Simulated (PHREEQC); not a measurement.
PHREEQC input (ion-association model, phreeqc.dat):

```
SOLUTION 1
  temp 70
  units mol/kgw
  pH 7 charge
  P 0.0099
  Na 0.0099
  Cl 8.5e-05
END
```

Output (species under 1e-08 mol/kgw left out):

```
Initial solution 1.

-----------------------------Solution composition------------------------------

	Elements           Molality       Moles

	Cl                8.500e-05   8.500e-05
	Na                9.900e-03   9.900e-03
	P                 9.900e-03   9.900e-03

----------------------------Description of solution----------------------------

                                       pH  =   4.441      Charge balance
                                       pe  =   4.000
    Specific Conductance (µS/cm,  70°C)  = 1692
                        Density (g/cm³)  =   0.97862
                               Volume (L)  =   1.02307
                        Activity of water  =   1.000
                 Ionic strength (mol/kgw)  =   9.969e-03
                       Mass of water (kg)  =   1.000e+00
                 Total alkalinity (eq/kg)  =  -8.500e-05
                       Temperature (°C)  =  70.00
                  Electrical balance (eq)  =  -4.424e-13
 Percent error, 100*(Cat-|An|)/(Cat+|An|)  =  -0.00
                               Iterations  =   9
                                  Total H  = 1.110323e+02
                                  Total O  = 5.554582e+01

----------------------------Distribution of species----------------------------

                                               Log       Log       Log    mole V
   Species          Molality    Activity  Molality  Activity     Gamma  cm³/mol

   H+              3.996e-05   3.621e-05    -4.398    -4.441    -0.043      0.00
   H2O             5.551e+01   9.997e-01     1.744    -0.000     0.000     18.43
Cl            8.500e-05
   Cl-             8.500e-05   7.584e-05    -4.071    -4.120    -0.049     17.86
Na            9.900e-03
   Na+             9.900e-03   8.860e-03    -2.004    -2.053    -0.048      0.02
   NaHPO4-         3.612e-07   3.240e-07    -6.442    -6.489    -0.047     33.38
P             9.900e-03
   H2PO4-          9.796e-03   8.788e-03    -2.009    -2.056    -0.047     31.89
   H3PO4           7.451e-05   7.468e-05    -4.128    -4.127     0.001     48.89
   HPO4-2          2.911e-05   1.876e-05    -4.536    -4.727    -0.191      4.16
   NaHPO4-         3.612e-07   3.240e-07    -6.442    -6.489    -0.047     33.38

------------------------------Saturation indices-------------------------------

  Phase               SI** log IAP   log K(343 K,   1 atm)

  H2(g)           -17.07    -20.20   -3.14  H2
  H2O(g)           -0.52     -0.00    0.51  H2O
  Halite           -7.77     -6.17    1.60  NaCl
  O2(g)           -36.27    -39.36   -3.09  O2

**For a gas, SI = log10(fugacity). Fugacity = pressure * phi / 1 atm.
  For ideal gases, phi = 1.
```

This is a speciation only: nothing precipitates in the calculation. Constants without temperature data keep their 25 °C values here. Rows of some solids may be left out of the saturation table. The pe isn't typed and stays at its default of 4, so the indices of metals, sulfur and redox gases mean little. Solids whose constants lack an enthalpy keep their 25 °C log K in the table.
